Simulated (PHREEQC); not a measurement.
Part of a PHREEQC output (ion-association model, phreeqc.dat) (species under 1e-09 mol/kgw left out):

```
Initial solution 1.

-----------------------------Solution composition------------------------------

	Elements           Molality       Moles

	Cl                6.400e-04   6.400e-04
	K                 4.840e-03   4.840e-03
	P                 9.110e-02   9.110e-02

----------------------------Description of solution----------------------------

                                       pH  =   1.777      Charge balance
                                       pe  =   4.000
    Specific Conductance (µS/cm,  55°C)  = 12384
                        Density (g/cm³)  =   0.99068
                               Volume (L)  =   1.01863
                        Activity of water  =   0.998
                 Ionic strength (mol/kgw)  =   2.391e-02
                       Mass of water (kg)  =   1.000e+00
                 Total alkalinity (eq/kg)  =  -8.690e-02
                       Temperature (°C)  =  55.00
                  Electrical balance (eq)  =  -4.410e-11
 Percent error, 100*(Cat-|An|)/(Cat+|An|)  =  -0.00
                               Iterations  =  11
                                  Total H  = 1.112815e+02
                                  Total O  = 5.587062e+01

----------------------------Distribution of species----------------------------

                                               Log       Log       Log    mole V
   Species          Molality    Activity  Molality  Activity     Gamma  cm³/mol

   H+              1.907e-02   1.672e-02    -1.720    -1.777    -0.057      0.00
   H2O             5.551e+01   9.980e-01     1.744    -0.001     0.000     18.28
Cl            6.400e-04
   Cl-             6.400e-04   5.448e-04    -3.194    -3.264    -0.070     18.31
K             4.840e-03
   K+              4.840e-03   4.116e-03    -2.315    -2.386    -0.070      9.79
P             9.110e-02
   H3PO4           6.783e-02   6.821e-02    -1.169    -1.166     0.002     48.54
   H2PO4-          2.327e-02   2.002e-02    -1.633    -1.699    -0.065     32.54
   HPO4-2          1.596e-07   8.660e-08    -6.797    -7.062    -0.266      5.69

------------------------------Saturation indices-------------------------------

  Phase               SI** log IAP   log K(328 K,   1 atm)

  H2(g)           -11.68    -14.82   -3.14  H2
  H2O(g)           -0.81     -0.00    0.81  H2O
  O2(g)           -50.89    -53.94   -3.05  O2
  Sylvite          -6.69     -5.65    1.04  KCl

**For a gas, SI = log10(fugacity). Fugacity = pressure * phi / 1 atm.
  For ideal gases, phi = 1.
```

What share of the P does its main species hold, and what mean charge does dissolved P carry?

H3PO4 holds 74 % of the P; over all its species the charge per P is -0.26.

Precipitation was switched off in this run. Complexes and solids missing from the database can't appear. At this temperature some constants are extrapolated from 25 °C, and those without enthalpy data are left unchanged. Rows of some solids may be left out of the saturation table. The pe isn't typed and stays at its default of 4, so the indices of metals, sulfur and redox gases mean little. Solids whose constants lack an enthalpy keep their 25 °C log K in the table.
